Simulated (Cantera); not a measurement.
A closed system holds: 1 mol SiC, a varied amount of CO₂, 370 mol H₂, at 0.00188 Torr.

Method: chemical equilibrium by Gibbs-energy minimisation in Cantera with the NASA 1993 tables (ideal gas, pure condensed phases). Candidate condensed phases: C, C₆H₆, C₇H₈, C₈H₁₈, H₂O, Si, SiC, SiO₂; 123 gas species. Mutual solubility and eutectic melting of coexisting phases are not modelled. Equilibrium is a limit: real reactors are often held back by kinetics, nucleation or transport.

Stable condensed phases, one row left out:

```
T in K \ n(CO₂) in mol
         0.48 0.78  1.1  1.4  1.7    2  2.3  2.6  2.9  3.2  3.5  3.8  4.1
   1123     A    A    A    A    A    B    C    C    C    C    C    C    C
   1098     A    A    A    D    D    D    D    C    C    C    C    C    C
   1048     D    D    D    D    D    D    D    D    D    C    C    C    C
   1023     D    D    D    D    D    D    D    D    D    C    C    C    C
    998     D    D    D    D    D    D    D    D    D    C    C    C    C
    973     D    D    D    D    D    D    D    D    D    C    C    C    C
    948     D    D    D    D    D    E    F    F    F    C    C    C    C
    923     D    E    E    E    F    F    F    F    F    C    C    C    C
```

A: SiC; B: gas only; C: SiO₂; D: SiC + SiO₂; E: C + SiC + SiO₂; F: C + SiO₂.

Give the row for 1073 K.

0.48: SiC + SiO₂; 0.78: SiC + SiO₂; 1.1: SiC + SiO₂; 1.4: SiC + SiO₂; 1.7: SiC + SiO₂; 2: SiC + SiO₂; 2.3: SiC + SiO₂; 2.6: SiC + SiO₂; 2.9: SiO₂; 3.2: SiO₂; 3.5: SiO₂; 3.8: SiO₂; 4.1: SiO₂.
